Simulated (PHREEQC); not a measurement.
Part of a PHREEQC output (ion-association model, wateq4f.dat) (species under 1e-09 mol/kgw left out):

```
Initial solution 1.

-----------------------------Solution composition------------------------------

	Elements           Molality       Moles

	Ca                1.040e-02   1.040e-02
	Cl                2.147e-02   2.147e-02
	K                 4.069e-02   4.069e-02
	Mg                1.491e-03   1.491e-03
	Na                2.857e-02   2.857e-02  Charge balance
	P                 9.319e-06   9.319e-06
	S(6)              3.836e-02   3.836e-02

----------------------------Description of solution----------------------------

                                       pH  =   2.680
                                       pe  =  11.900
                        Activity of water  =   0.998
                 Ionic strength (mol/kgw)  =   1.158e-01
                       Mass of water (kg)  =   1.000e+00
                 Total alkalinity (eq/kg)  =  -5.162e-03
                       Temperature (°C)  =  25.00
                  Electrical balance (eq)  =   7.564e-11
 Percent error, 100*(Cat-|An|)/(Cat+|An|)  =   0.00
                               Iterations  =  11
                                  Total H  = 1.110176e+02
                                  Total O  = 5.565970e+01

----------------------------Distribution of species----------------------------

                                               Log       Log       Log    mole V
   Species          Molality    Activity  Molality  Activity     Gamma  cm³/mol

   H+              2.550e-03   2.089e-03    -2.593    -2.680    -0.087      0.00
   H2O             5.551e+01   9.977e-01     1.744    -0.001     0.000     18.07
Ca            1.040e-02
   Ca+2            6.083e-03   2.280e-03    -2.216    -2.642    -0.426     (0)
   CaSO4           4.248e-03   4.363e-03    -2.372    -2.360     0.012     (0)
   CaHSO4+         6.907e-05   5.340e-05    -4.161    -4.272    -0.112     (0)
   CaH2PO4+        4.175e-07   3.254e-07    -6.379    -6.488    -0.108     (0)
Cl            2.147e-02
   Cl-             2.147e-02   1.617e-02    -1.668    -1.791    -0.123     (0)
K             4.069e-02
   K+              3.820e-02   2.878e-02    -1.418    -1.541    -0.123     (0)
   KSO4-           2.488e-03   1.939e-03    -2.604    -2.712    -0.108     (0)
Mg            1.491e-03
   Mg+2            8.024e-04   3.145e-04    -3.096    -3.502    -0.407     (0)
   MgSO4           6.885e-04   7.071e-04    -3.162    -3.151     0.012     (0)
   MgH2PO4+        7.334e-08   5.716e-08    -7.135    -7.243    -0.108     (0)
Na            2.857e-02
   Na+             2.727e-02   2.111e-02    -1.564    -1.676    -0.111     (0)
   NaSO4-          1.302e-03   1.015e-03    -2.885    -2.994    -0.108     (0)
P             9.319e-06
   H2PO4-          7.157e-06   5.578e-06    -5.145    -5.254    -0.108     (0)
   H3PO4           1.671e-06   1.716e-06    -5.777    -5.766     0.012     (0)
   CaH2PO4+        4.175e-07   3.254e-07    -6.379    -6.488    -0.108     (0)
   MgH2PO4+        7.334e-08   5.716e-08    -7.135    -7.243    -0.108     (0)
S(6)          3.836e-02
   SO4-2           2.703e-02   9.591e-03    -1.568    -2.018    -0.450     (0)
   CaSO4           4.248e-03   4.363e-03    -2.372    -2.360     0.012     (0)
   HSO4-           2.541e-03   1.948e-03    -2.595    -2.710    -0.115     (0)
   KSO4-           2.488e-03   1.939e-03    -2.604    -2.712    -0.108     (0)
   NaSO4-          1.302e-03   1.015e-03    -2.885    -2.994    -0.108     (0)
   MgSO4           6.885e-04   7.071e-04    -3.162    -3.151     0.012     (0)
   CaHSO4+         6.907e-05   5.340e-05    -4.161    -4.272    -0.112     (0)

------------------------------Saturation indices-------------------------------

  Phase               SI** log IAP   log K(298 K,   1 atm)

  Brucite         -14.98      1.86   16.84  Mg(OH)2
  Epsomite         -3.39     -5.53   -2.14  MgSO4:7H2O
  Gypsum           -0.08     -4.66   -4.58  CaSO4:2H2O
  H2(g)           -29.16    -32.31   -3.15  H2
  H2O(g)           -1.51     -0.00    1.51  H2O
  Halite           -5.05     -3.47    1.58  NaCl
  Hydroxyapatite  -28.41    -31.83   -3.42  Ca5(PO4)3OH
  Mirabilite       -4.27     -5.38   -1.11  Na2SO4:10H2O
  O2(g)           -24.87    -27.76   -2.89  O2
  Portlandite     -20.08      2.72   22.80  Ca(OH)2
  Thenardite       -5.19     -5.37   -0.18  Na2SO4

**For a gas, SI = log10(fugacity). Fugacity = pressure * phi / 1 atm.
  For ideal gases, phi = 1.
```

### Question
What share of the P does its main species hold, and what mean charge does dissolved P carry?

### Answer
H2PO4- holds 77 % of the P; over all its species the charge per P is -0.72.

Precipitation was switched off in this run. Complexes and solids missing from the database can't appear. H3PO4, which wateq4f.dat lacks, is added to it with the constant of phreeqc.dat. Rows of some solids may be left out of the saturation table.
